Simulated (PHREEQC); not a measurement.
Part of a PHREEQC output (ion-association model, phreeqc.dat) (species under 1e-09 mol/kgw left out):

```
Initial solution 1.

-----------------------------Solution composition------------------------------

	Elements           Molality       Moles

	K                 5.360e-03   5.360e-03
	P                 5.180e-03   5.180e-03
	Si                5.600e-05   5.600e-05

----------------------------Description of solution----------------------------

                                       pH  =   5.668      Charge balance
                                       pe  =   4.000
    Specific Conductance (µS/cm,  25°C)  = 541
                        Density (g/cm³)  =   0.99754
                               Volume (L)  =   1.00318
                        Activity of water  =   1.000
                 Ionic strength (mol/kgw)  =   5.543e-03
                       Mass of water (kg)  =   1.000e+00
                 Total alkalinity (eq/kg)  =   1.800e-04
                       Temperature (°C)  =  25.00
                  Electrical balance (eq)  =  -3.049e-13
 Percent error, 100*(Cat-|An|)/(Cat+|An|)  =  -0.00
                               Iterations  =   8
                                  Total H  = 1.110228e+02
                                  Total O  = 5.552716e+01

----------------------------Distribution of species----------------------------

                                               Log       Log       Log    mole V
   Species          Molality    Activity  Molality  Activity     Gamma  cm³/mol

   H+              2.309e-06   2.150e-06    -5.637    -5.668    -0.031      0.00
   OH-             5.103e-09   4.708e-09    -8.292    -8.327    -0.035     -4.06
   H2O             5.551e+01   9.998e-01     1.744    -0.000     0.000     18.07
K             5.360e-03
   K+              5.359e-03   4.945e-03    -2.271    -2.306    -0.035      9.05
   KHPO4-          1.391e-06   1.288e-06    -5.857    -5.890    -0.034     38.16
P             5.180e-03
   H2PO4-          4.995e-03   4.624e-03    -2.301    -2.335    -0.034     33.25
   HPO4-2          1.824e-04   1.335e-04    -3.739    -3.874    -0.135      6.87
   H3PO4           1.461e-06   1.463e-06    -5.835    -5.835     0.001     47.41
   KHPO4-          1.391e-06   1.288e-06    -5.857    -5.890    -0.034     38.16
Si            5.600e-05
   H4SiO4          5.600e-05   5.607e-05    -4.252    -4.251     0.001     52.08
   H3SiO4-         4.165e-09   3.846e-09    -8.380    -8.415    -0.035     28.01

------------------------------Saturation indices-------------------------------

  Phase               SI** log IAP   log K(298 K,   1 atm)

  Chalcedony       -0.70     -4.25   -3.55  SiO2
  H2(g)           -19.38    -22.49   -3.10  H2
  H2O(g)           -1.50     -0.00    1.50  H2O
  O2(g)           -44.52    -47.41   -2.89  O2
  Quartz           -0.27     -4.25   -3.98  SiO2
  SiO2(a)          -1.54     -4.25   -2.71  SiO2

**For a gas, SI = log10(fugacity). Fugacity = pressure * phi / 1 atm.
  For ideal gases, phi = 1.
```

### Question
What share of the P does its main species hold, and what mean charge does dissolved P carry?

### Answer
H2PO4- holds 96 % of the P; over all its species the charge per P is -1.03.

No solid was allowed to form. Rows of some solids may be left out of the saturation table. The pe isn't typed and stays at its default of 4, so the indices of metals, sulfur and redox gases mean little.
